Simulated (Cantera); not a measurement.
A perfectly stirred reactor is fed with 0.219 % C2H6, 0.368 % O2, 99.4 % N2, at 100000 Pa; it is held at 1125 K, and followed from long to short residence time.

Detailed kinetics in Cantera: GRI-Mech 3.0 (53 species, 325 reactions).

x: mole fraction; the columns are a selection and need not sum to one.

```csv
τ (s),x C2H6,x O2,x H2,x CO2,x H2O2
9.1,?,0.000202,0.00272,0.000633,5.28e-10
3.9,?,0.000310,0.00263,0.000548,9.62e-10
1.7,?,0.000478,0.00254,0.000464,1.88e-9
0.72,?,0.000749,0.00244,0.000368,4.17e-9
0.31,?,0.00113,0.00230,0.000265,1.01e-8
0.13,?,0.00165,0.00209,0.000162,2.68e-8
0.057,?,0.00224,0.00177,8.08e-5,6.69e-8
0.024,?,0.00287,0.00128,2.57e-5,1.56e-7
0.010,?,0.00337,0.000699,4.11e-6,2.70e-7
0.0045,?,0.00359,0.000285,4.99e-7,3.00e-7
```

Task: Fill in the missing entries.

Result: 
- 9.1, x C2H6: 1.82e-5
- 3.9, x C2H6: 2.89e-5
- 1.7, x C2H6: 4.66e-5
- 0.72, x C2H6: 7.84e-5
- 0.31, x C2H6: 0.000134
- 0.13, x C2H6: 0.000236
- 0.057, x C2H6: 0.000410
- 0.024, x C2H6: 0.000745
- 0.010, x C2H6: 0.00130
- 0.0045, x C2H6: 0.00180
